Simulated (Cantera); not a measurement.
A Cantera script and what it prints.

```python
import numpy as np
import cantera as ct

gas_names = """
    O2 H2O
""".split()
cond_names = """
    Cu(cr) CuO(s) CuO2H2(s) Cu2O(s)
""".split()


# ... load() reads the species with a 1 bar reference pressure and builds the phases ...
species = {s.name: s for s in load("nasa_gas.yaml", gas_names) + load("nasa_condensed.yaml", cond_names)}
T = 875
g = {n: (s.thermo.h(T) - T * s.thermo.s(T)) / (ct.gas_constant * T * np.log(10)) for n, s in species.items()}
valid = cond_names  # the entries whose range holds T


def stable(la, lb):
    # potentials (over RT ln 10) of the two non-metals from log10 p(O2) and log10 p(H2O) in bar
    mu = {}
    mu["O"] = (g["O2"] + la) / 2
    mu["H"] = (g["H2O"] + lb - 1 * mu["O"]) / 2
    cost = {}
    for n in valid:
        c = species[n].composition
        cost[n] = (g[n] - sum(c.get(e, 0) * m for e, m in mu.items())) / c["Cu"]
    return min(cost, key=cost.get)


results = []
for lb in [1, -1.2, -3.4, -5.7, -7.9, -10.1, -12.3, -14.6, -16.8, -19]:
    row = [stable(la, lb) for la in [-35, -32.7, -30.3, -28, -25.7, -23.3, -21, -18.7, -16.3, -14, -11.7, -9.3, -7, -4.7, -2.3, 0]]
    results.append(row)
    print(f"{lb:6.1f}  " + " ".join(f"{valid.index(n):x}" for n in row))
print("key: " + ", ".join(f"{i:x} {n}" for i, n in enumerate(valid)))
```

It prints:

```
   1.0  0 0 0 0 0 0 0 0 0 0 3 3 3 1 1 1
  -1.2  0 0 0 0 0 0 0 0 0 0 3 3 3 1 1 1
  -3.4  0 0 0 0 0 0 0 0 0 0 3 3 3 1 1 1
  -5.7  0 0 0 0 0 0 0 0 0 0 3 3 3 1 1 1
  -7.9  0 0 0 0 0 0 0 0 0 0 3 3 3 1 1 1
 -10.1  0 0 0 0 0 0 0 0 0 0 3 3 3 1 1 1
 -12.3  0 0 0 0 0 0 0 0 0 0 3 3 3 1 1 1
 -14.6  0 0 0 0 0 0 0 0 0 0 3 3 3 1 1 1
 -16.8  0 0 0 0 0 0 0 0 0 0 3 3 3 1 1 1
 -19.0  0 0 0 0 0 0 0 0 0 0 3 3 3 1 1 1
key: 0 Cu(cr), 1 CuO(s), 2 CuO2H2(s), 3 Cu2O(s)
```

Standard-state values (1 bar) from the NASA 1993 polynomials, evaluated with Cantera. Part of the grid cannot be reached: there another gas would pass 10 bar, or a non-metal would condense.
